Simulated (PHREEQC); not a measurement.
0.088 g of hydrous ferric oxide (600 m²/g; 0.2 weak and 0.005 strong sites per Fe, Dzombak-Morel constants, diffuse double layer) in 1 kg of water with 0.01 mol/kgw of an inert sodium salt and 4e-06 mol/kgw SrCl2 and 1.2e-05 mol/kgw CdCl2, at 25 °C; the pH is set by adding NaOH or the inert anion's acid. O2 is buffered at 0.21 atm. CO2 from the air is kept out. Precipitation was switched off in this run.

Equilibrium calculation in PHREEQC: ion-association model, wateq4f.dat.

```csv
pH,Sr sorbed (%),Cd sorbed (%),surface charge σ (C/m²),surface potential ψ (mV)
4,0.0,0.0,0.216,185
4.67,0.0,0.0,0.143,164
5.33,0.0,0.6,0.088,139
6,0.0,…,0.050,111
6.67,0.0,31.5,0.026,79
7.33,0.0,57.8,0.012,46
8,0.3,92.9,0.003,12
8.67,4.7,…,-0.006,-24
9.33,…,100.0,-0.017,…
10,…,100.0,-0.034,-92
10.67,…,100.0,-0.065,-122
11.33,99.9,100.0,…,-147
12,100.0,100.0,-0.201,-162
```

**Question.** Complete the blanks.

**Answer.** 
- 6, Cd sorbed (%): 7.5
- 8.67, Cd sorbed (%): 99.6
- 9.33, Sr sorbed (%): 42.7
- 9.33, surface potential ψ (mV): -59
- 10, Sr sorbed (%): 91.5
- 10.67, Sr sorbed (%): 99.3
- 11.33, surface charge σ (C/m²): -0.115
